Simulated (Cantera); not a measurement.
Input: 1 mol CHF₃, 0.016 mol HCl, 1.3 mol H₂, at 0.285 Torr.

Equilibrium computed with Cantera from the NASA thermochemical tables; the gas is ideal and each condensed phase is pure. Candidate condensed phases: C, C₆H₆, C₇H₈, C₈H₁₈; 118 gas species. Rates play no part. All values below are at 2223 K.

Base state: HF 0.868, H 0.0745, H₂ 0.0513, Cl 0.00238, HCl 0.00226, F 0.00117, C₂H₂ (acetylene) 0.000149, CF 1.45e-5 (mole fractions); condensed: C(graphite).

Task: What changes in the equilibrium state with this change: H₂ from 1.3 to 1.6 mol?

Result: 
```csv
species,before,after
HF,0.868,0.784
H,0.0745,0.106
H₂,0.0513,0.105
C₂H₂ (acetylene),0.000149,0.000304
F,0.00117,0.000739
CF,1.45e-5,9.19e-6
"C(graphite), mol",0.999,0.997
```

Task: What changes in the equilibrium state with this change: pressure from 0.285 Torr to 7.50 Torr?

Result: 
```json
[
 {"species": "HF", "before": "0.868", "after": "0.896"},
 {"species": "H₂", "before": "0.0513", "after": "0.0807"},
 {"species": "H", "before": "0.0745", "after": "0.0182"},
 {"species": "C₃", "before": "1.01e-5", "after": "3.83e-7"},
 {"species": "F", "before": "0.00117", "after": "0.000188"},
 {"species": "CF", "before": "1.45e-5", "after": "2.33e-6"},
 {"species": "C(graphite), mol", "before": "0.999", "after": "0.998"}
]
```
